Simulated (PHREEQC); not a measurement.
Consider water at 25 °C with 36 mmol/kgw NaBF4 and 0.22 mmol/kgw NaHCO3. Closed to the air; pH follows from the charge balance.

The numbers come from PHREEQC with the ion-association model, wateq4f.dat.

Each row changes one thing in this solution. No solid was allowed to form.

```
case                                         pH  ionic strength (mol/kgw)  HF (mol/kgw)  F- (mol/kgw)  HF2- (mol/kgw)  NaF (mol/kgw)  SI of Nahcolite (NaHCO3)  SI of Natron (Na2CO3:10H2O)
-----------------------------------------  ----  ------------------------  ------------  ------------  --------------  -------------  ------------------------  ---------------------------
as made                                    2.85                    0.0378       0.00519       0.00301         6.05e-5        4.32e-5                     -8.12                       -16.36
NaBF4 replaced by KF at the same molality  8.10                    0.0362       3.53e-7        0.0360         4.91e-8        3.12e-6                     -6.93                       -12.14
0.06 mol/kgw H3PO4 added                   1.79                    0.0551       0.00856      0.000447         1.49e-5        6.06e-6                     -9.19                       -18.50
diluted 2-fold with water                  2.91                    0.0195       0.00426       0.00268         4.39e-5        2.10e-5                     -8.65                       -17.11
temperature from 25 to 45 °C               2.90                    0.0376       0.00719       0.00319         9.91e-5        4.53e-5                     -8.19                       -16.81
```

Species that the database lacks are ignored. H3PO4, which wateq4f.dat lacks, is added to it with the constant of phreeqc.dat. Away from 25 °C the constants follow the database's enthalpies or fits; those with neither stay at their 25 °C values. Real BF4- forms and hydrolyses slowly; the run takes it at equilibrium.
